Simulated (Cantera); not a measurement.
What does this Cantera script print?

```python
import numpy as np
import cantera as ct

gas = ct.Solution("gri30.yaml", transport_model="mixture-averaged")
show = ['N2', 'CO2', 'OH']

rows = []
print(f"{'T/K':>7s}{'rho':>11s}{'cp':>10s}{'mu':>11s}{'lambda':>11s}{'Pr':>7s}" + "".join(f"{'D_' + s:>11s}" for s in show))
for T in [400, 500, 600, 700, 800, 900, 1000]:
    gas.TPX = T, 101325, {'NH3': 0.27, 'CH3OH': 0.44}
    Pr = gas.cp_mass * gas.viscosity / gas.thermal_conductivity
    D = [gas.mix_diff_coeffs_mole[gas.species_index(s)] for s in show]
    rows.append([gas.density, gas.cp_mass, gas.viscosity, gas.thermal_conductivity, Pr, *D])
    print(f"{T:7g}{gas.density:11.4e}{gas.cp_mass:10.1f}{gas.viscosity:11.4e}"
          f"{gas.thermal_conductivity:11.4e}{Pr:7.3f}" + "".join(f"{d:11.4e}" for d in D))
print("SI units: kg/m3, J/kg/K, Pa s, W/m/K, m2/s")
```

Output:

```
    T/K        rho        cp         mu     lambda     Pr       D_N2      D_CO2       D_OH
    400 8.0229e-01    1767.8 1.3438e-05 3.3524e-02  0.709 2.9988e-05 2.1595e-05 4.6547e-05
    500 6.4183e-01    2007.3 1.6862e-05 4.7543e-02  0.712 4.5217e-05 3.3298e-05 6.9823e-05
    600 5.3486e-01    2239.3 2.0192e-05 6.2991e-02  0.718 6.2787e-05 4.7050e-05 9.6596e-05
    700 4.5845e-01    2444.5 2.3396e-05 7.9251e-02  0.722 8.2512e-05 6.2674e-05 1.2660e-04
    800 4.0115e-01    2618.3 2.6466e-05 9.5943e-02  0.722 1.0425e-04 8.0030e-05 1.5962e-04
    900 3.5657e-01    2770.6 2.9404e-05 1.1282e-01  0.722 1.2788e-04 9.9005e-05 1.9549e-04
   1000 3.2092e-01    2926.3 3.2217e-05 1.2972e-01  0.727 1.5332e-04 1.1951e-04 2.3409e-04
SI units: kg/m3, J/kg/K, Pa s, W/m/K, m2/s
```

Model: GRI-Mech 3.0 (53 species, 325 reactions), integrated in Cantera. Polar gases are described roughly by these parameters.
